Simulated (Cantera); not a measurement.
Cantera with NASA thermochemical tables; ideal gases at 1 bar, condensed phases pure. Values are per mole of reaction as written; species without (g) are pure solids or liquids, kept so even where they would boil at 1 bar.

Task: Between 423 and 773 K, where is each reaction favourable under standard conditions?
- Sr + 2 NH4Cl ⇌ 2 N(g) + 4 H2(g) + SrCl2

Result: 
- Sr + 2 NH4Cl ⇌ 2 N(g) + 4 H2(g) + SrCl2: ΔG° is 449 kJ at 423 K and 207 kJ at 773 K; it stays positive (K < 1). ΔH° is 741 kJ and ΔS° 692 J/K at 773 K.
